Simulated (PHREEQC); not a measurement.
Solution (60 °C): 0.0077 mol/kgw CaCl2 and 0.22 mol/kgw Na2HPO4. Closed to the air; pH follows from the charge balance.

The numbers come from PHREEQC with the ion-association model, phreeqc.dat.

Give the saturation index SI = log(IAP/K) of Halite (NaCl), Hydroxyapatite (Ca5(PO4)3OH), before anything precipitates. Which could form?

Halite -4.16; Hydroxyapatite +14.90. Supersaturated: Hydroxyapatite. (pH 8.20.)

At this temperature some constants are extrapolated from 25 °C, and those without enthalpy data are left unchanged.
